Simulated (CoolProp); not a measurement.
Vapour-liquid equilibrium of R125 (1) + CF3OCH3 (HFE-143m) (2) at -21.15 °C; x and y are mole fractions of (1).

The numbers come from the multi-fluid Helmholtz-energy mixture model, Lemmon 2005 and Akasaka 2012; pair parameters Bell 2016 in CoolProp.

| x | bubble pressure (bar) | y at the bubble point | dew pressure at overall composition x (bar) | liquid density (mol/L) |
|---|---|---|---|---|
| 0.05 | 1.216 | 0.117 | 1.163 | 12.27 |
| 0.15 | 1.406 | 0.312 | 1.245 | 12.23 |
| 0.25 | 1.605 | 0.465 | 1.340 | 12.19 |
| 0.35 | 1.811 | 0.587 | 1.451 | 12.14 |
| 0.45 | 2.022 | 0.685 | 1.584 | 12.09 |
| 0.55 | 2.237 | 0.766 | 1.744 | 12.04 |
| 0.65 | 2.454 | 0.833 | 1.941 | 11.98 |
| 0.75 | 2.674 | 0.890 | 2.191 | 11.92 |
| 0.85 | 2.895 | 0.938 | 2.517 | 11.86 |
| 0.95 | 3.118 | 0.981 | 2.954 | 11.79 |

No azeotrope shows between x = 0.05 and 0.95.

Pair parameters are fitted to limited data, so mixtures are less certain than the pure fluids.
